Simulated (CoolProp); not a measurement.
Vapour-liquid equilibrium of R134a (1) + CF3OCH3 (HFE-143m) (2) at -26.95 °C; x and y are mole fractions of (1).

The numbers come from the multi-fluid Helmholtz-energy mixture model, Tillner-Roth 1994 and Akasaka 2012; pair parameters Bell 2016 in CoolProp.

```tsv
x	bubble pressure (MPa)	y at the bubble point	dew pressure at overall composition x (MPa)	liquid density (mol/L)
0.05	0.08814	0.059	0.08800	12.50
0.2	0.09057	0.225	0.09021	12.64
0.35	0.09255	0.379	0.09220	12.80
0.5	0.09415	0.525	0.09390	12.95
0.65	0.09543	0.668	0.09529	13.12
0.8	0.09642	0.809	0.09636	13.29
0.95	0.09714	0.952	0.09713	13.46
```

No azeotrope shows between x = 0.05 and 0.95.

Pair parameters are fitted to limited data, so mixtures are less certain than the pure fluids.
